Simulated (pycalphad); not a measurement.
An equivalent pycalphad script:

```python
from pycalphad import Database, equilibrium, calculate, variables as v
import numpy as np
db = Database('COST507.tdb')
comps = ['SI', 'Y', 'VA']
phases = ['BCC_A2', 'DIAMOND_A4', 'HCP_A3', 'LIQUID', 'SI2Y_H', 'SI2Y_R', 'SI3Y5', 'SI4Y5', 'SI5Y3_H', 'SI5Y3_R', 'SIY']
eq = equilibrium(db, comps, phases, {v.X('Y'): 0.3015, v.T: np.arange(2450, 499, -40), v.P: 101325, v.N: 1}, output=['HM', 'SM'])
```

CALPHAD calculation (pycalphad, COST 507 light-alloy database (1999)), 1 atm. These are 1990s assessments: newer ones move some temperatures and phases. Amounts are mole fractions of atoms. Kinetics are ignored, which matters at the lower temperatures.

Results at three of the temperatures:

```
T = 2210.00 K, P = 101325 Pa, N = 1 mol of atoms
G = -185946 J/mol, H = 53318 J/mol, S = 108.26 J/(mol K)  (SER reference)
chemical potentials (J/mol): Si -153422, Y -261298
phase             fraction      x(Si)       x(Y)
LIQUID              1.0000     0.6985     0.3015
```

```
T = 2170.00 K, P = 101325 Pa, N = 1 mol of atoms
G = -181627 J/mol, H = 52038 J/mol, S = 107.68 J/(mol K)  (SER reference)
chemical potentials (J/mol): Si -149015, Y -257181
phase             fraction      x(Si)       x(Y)
LIQUID              1.0000     0.6985     0.3015
```

```
T = 1570.00 K, P = 101325 Pa, N = 1 mol of atoms
G = -126974 J/mol, H = -20519 J/mol, S = 67.81 J/(mol K)  (SER reference)
chemical potentials (J/mol): Si -66374, Y -267370
phase             fraction      x(Si)       x(Y)
SI2Y_H              0.8283     0.6667     0.3333
LIQUID              0.1717     0.8521     0.1479
```

Changes of the phase set, refined by bisection:

```json
[
 {"T (K)": "1887.8", "phases above": "liquid", "phases below": "liquid + SI5Y3_H"},
 {"T (K)": "1793.3", "phases above": "liquid + SI5Y3_H", "phases below": "liquid + SI2Y_H"},
 {"T (K)": "1523.0", "phases above": "liquid + SI2Y_H", "phases below": "liquid + SI2Y_R"},
 {"T (K)": "1485.4", "phases above": "liquid + SI2Y_R", "phases below": "diamond (Si) + SI2Y_R"}
]
```

Database names, with the compositions (at.%) that they take in these runs: SI5Y3_H: Si 62 Y 38; SI2Y_H: Si 67 Y 33; SI2Y_R: Si 67 Y 33.
